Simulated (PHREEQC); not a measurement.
## Metal-bearing waste water: speciation

A solution holds 170 mmol/kgw Pb(NO3)2 and 39 mmol/kgw NaH2PO4, at 25 °C. Closed to the air; pH follows from the charge balance.

The numbers come from PHREEQC with the ion-association model, wateq4f.dat.

Each row changes one thing in this solution. No solid was allowed to form.

```
case                                         pH  ionic strength (mol/kgw)  H3PO4 (mol/kgw)  HPO4-2 (mol/kgw)  NaHPO4- (mol/kgw)
-----------------------------------  ----------  ------------------------  ---------------  ----------------  -----------------
as made                                    4.30                     0.384         0.000185          0.000143            2.61e-6
Pb(NO3)2 from 0.17 to 0.255 mol/kgw        4.24                (withheld)         0.000201          0.000135            2.24e-6
Pb(NO3)2 left out                    (withheld)                    0.0392         0.000127          0.000152            5.72e-6
diluted 2-fold with water                  4.40                (withheld)          8.03e-5           7.67e-5            8.48e-7
Pb(NO3)2 from 0.17 to 0.187 mol/kgw  (withheld)                     0.412         0.000188          0.000141            2.52e-6
```

Some entries are withheld; supply them.


- Pb(NO3)2 from 0.17 to 0.255 mol/kgw, ionic strength (mol/kgw): 0.516
- Pb(NO3)2 left out, pH: 4.57
- diluted 2-fold with water, ionic strength (mol/kgw): 0.212
- Pb(NO3)2 from 0.17 to 0.187 mol/kgw, pH: 4.29

Some of these states are supersaturated (in Hxypyromorphite, for instance). H3PO4, which wateq4f.dat lacks, is added to it with the constant of phreeqc.dat. The database has no phosphate complexes of Pb.
